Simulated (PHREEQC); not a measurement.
PHREEQC input (ion-association model, wateq4f.dat):

```
SOLUTION_SPECIES
  PO4-3 + 3H+ = H3PO4  # constants of phreeqc.dat
    -log_k 21.721
    -delta_h -10.1 kJ
SOLUTION 1
  temp 65
  units mol/kgw
  pH 7 charge
  P 0.22
  Na 0.22
  F 0.0061
  Si 0.00041
END
```

Output (species under 1e-12 mol/kgw left out):

```
Initial solution 1.

-----------------------------Solution composition------------------------------

	Elements           Molality       Moles

	F                 6.100e-03   6.100e-03
	Na                2.200e-01   2.200e-01
	P                 2.200e-01   2.200e-01
	Si                4.100e-04   4.100e-04

----------------------------Description of solution----------------------------

                                       pH  =   3.839      Charge balance
                                       pe  =   4.000
                        Activity of water  =   0.992
                 Ionic strength (mol/kgw)  =   2.202e-01
                       Mass of water (kg)  =   1.000e+00
                 Total alkalinity (eq/kg)  =  -6.100e-03
                       Temperature (°C)  =  65.00
                  Electrical balance (eq)  =   2.106e-15
 Percent error, 100*(Cat-|An|)/(Cat+|An|)  =   0.00
                               Iterations  =  10
                                  Total H  = 1.114600e+02
                                  Total O  = 5.638775e+01

----------------------------Distribution of species----------------------------

                                               Log       Log       Log    mole V
   Species          Molality    Activity  Molality  Activity     Gamma  cm³/mol

   H+              1.855e-04   1.450e-04    -3.732    -3.839    -0.107      0.00
   OH-             1.210e-09   8.239e-10    -8.917    -9.084    -0.167     (0)
   H2O             5.551e+01   9.924e-01     1.744    -0.003     0.000     18.37
F             6.100e-03
   F-              4.317e-03   2.939e-03    -2.365    -2.532    -0.167     (0)
   HF              1.315e-03   1.384e-03    -2.881    -2.859     0.022     (0)
   NaF             2.544e-04   2.677e-04    -3.594    -3.572     0.022     (0)
   SiF6-2          2.649e-05   6.971e-06    -4.577    -5.157    -0.580     (0)
   HF2-            2.625e-05   1.787e-05    -4.581    -4.748    -0.167     (0)
   H2F2            1.011e-06   1.064e-06    -5.995    -5.973     0.022     (0)
Na            2.200e-01
   Na+             2.197e-01   1.583e-01    -0.658    -0.801    -0.142     (0)
   NaF             2.544e-04   2.677e-04    -3.594    -3.572     0.022     (0)
   NaHPO4-         3.460e-05   2.507e-05    -4.461    -4.601    -0.140     (0)
P             2.200e-01
   H2PO4-          2.148e-01   1.556e-01    -0.668    -0.808    -0.140     (0)
   H3PO4           4.808e-03   5.058e-03    -2.318    -2.296     0.022     (0)
   HPO4-2          3.086e-04   8.123e-05    -3.511    -4.090    -0.580     (0)
   NaHPO4-         3.460e-05   2.507e-05    -4.461    -4.601    -0.140     (0)
   PO4-3           1.030e-11   5.111e-13   -10.987   -12.292    -1.304     (0)
Si            4.100e-04
   H4SiO4          3.835e-04   4.035e-04    -3.416    -3.394     0.022     (0)
   SiF6-2          2.649e-05   6.971e-06    -4.577    -5.157    -0.580     (0)
   H3SiO4-         1.761e-09   1.222e-09    -8.754    -8.913    -0.159     (0)

------------------------------Saturation indices-------------------------------

  Phase               SI** log IAP   log K(338 K,   1 atm)

  Chalcedony       -0.25     -3.39   -3.14  SiO2
  Cristobalite     -0.28     -3.39   -3.11  SiO2
  H2(g)           -15.68    -18.98   -3.30  H2
  H2O(g)           -0.60     -0.00    0.60  H2O
  O2(g)           -39.97    -43.04   -3.08  O2
  Quartz            0.07     -3.39   -3.46  SiO2
  Silicagel        -0.75     -3.39   -2.63  SiO2
  SiO2(a)          -0.97     -3.39   -2.42  SiO2

**For a gas, SI = log10(fugacity). Fugacity = pressure * phi / 1 atm.
  For ideal gases, phi = 1.
```

No solid was allowed to form. Examples of supersaturated solids here: Quartz (slow to form). Others may be too. Species that the database lacks are ignored. H3PO4, which wateq4f.dat lacks, is added to it with the constant of phreeqc.dat. Constants without temperature data keep their 25 °C values here. SiF6-2 is the database's only silicon fluoride. Rows of some solids may be left out of the saturation table. The pe isn't typed and stays at its default of 4, so the indices of metals, sulfur and redox gases mean little. Solids whose constants lack an enthalpy keep their 25 °C log K in the table.
